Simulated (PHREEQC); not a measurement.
Solution (80 °C): 0.26 mol/kgw ZnCl2, 0.0055 mol/kgw H3BO3 and 0.007 mol/kgw NiCl2. Closed to the air; pH follows from the charge balance.

Model: ion-association model, wateq4f.dat, run in PHREEQC.

Each row changes one thing in this solution. Precipitation was switched off in this run.

```tsv
case	pH	ionic strength (mol/kgw)	Cl- (mol/kgw)	H2BO3- (mol/kgw)
as made	4.52	0.434	0.313	4.68e-7
NiCl2 left out	4.51	[?]	0.304	4.59e-7
0.095 mol/kgw H2SO4 added	1.08	0.547	0.323	1.82e-10
NiCl2 from 0.007 to 0.035 mol/kgw	4.53	[?]	[?]	5.02e-7
ZnCl2 from 0.26 to 0.39 mol/kgw	4.49	0.589	0.402	[?]
ZnCl2 from 0.26 to 0.234 mol/kgw	4.53	0.401	0.291	4.67e-7
0.12 mol/kgw KI added	4.53	0.564	0.319	5.22e-7
NiCl2 from 0.007 to 0.0035 mol/kgw	4.51	0.426	[?]	4.63e-7
ZnCl2 replaced by LiCl at the same molality	5.40	0.278	0.272	3.22e-6
```

### Question
Some entries are withheld; supply them.

### Answer

- NiCl2 left out, ionic strength (mol/kgw): 0.419
- NiCl2 from 0.007 to 0.035 mol/kgw, ionic strength (mol/kgw): 0.490
- NiCl2 from 0.007 to 0.035 mol/kgw, Cl- (mol/kgw): 0.346
- ZnCl2 from 0.26 to 0.39 mol/kgw, H2BO3- (mol/kgw): 4.77e-7
- NiCl2 from 0.007 to 0.0035 mol/kgw, Cl- (mol/kgw): 0.309

Species that the database lacks are ignored. Away from 25 °C the constants follow the database's enthalpies or fits; those with neither stay at their 25 °C values.
